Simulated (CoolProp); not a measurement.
Saturation properties of CF3OCH3 (HFE-143m) (Tc = 104.8 °C, pc = 3.645 MPa, ω = 0.289).

Values from CoolProp's reference Helmholtz-energy equation of state, Akasaka 2012.

| T (°C) | p (MPa) | vapour density (kg/m³) |
|---|---|---|
| 19.35 | 0.4851 | 23.19 |
| 23.75 | 0.5536 | 26.45 |
| 28.15 | 0.6291 | 30.09 |
| 32.55 | 0.7120 | 34.14 |
| 36.95 | 0.8029 | 38.65 |
| 41.45 | 0.9046 | 43.79 |
| 45.85 | 1.013 | 49.40 |
| 50.25 | 1.131 | 55.65 |
| 54.65 | 1.259 | 62.63 |
| 59.05 | 1.397 | 70.46 |
| 63.45 | 1.546 | 79.26 |

It boils at -23.6 °C under 1 atm.
